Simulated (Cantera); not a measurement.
A freely propagating, adiabatic, planar premixed flame of 7.84 % C2H6, 19.6 % O2, 72.5 % N2, equivalence ratio 1.4, unburnt at 348 K and 323 Torr; mixture-averaged transport, grid criteria slope 0.08 and curve 0.16, no radiation.

Detailed kinetics in Cantera: GRI-Mech 3.0 (53 species, 325 reactions). Burning velocities carry a grid error of a few per cent, more on coarse grids.

**Question.** Predict: laminar burning velocity; thermal thickness; peak x(H2O2); peak x(C2H2); peak x(HCN).

**Answer.** 
```json
{
  "laminar_burning_velocity": "44.1 cm/s",
  "thermal_thickness": "0.937 mm",
  "peak x(H2O2)": "8.64e-5",
  "peak x(C2H2)": "0.00395",
  "peak x(HCN)": "3.61e-5"
}
```
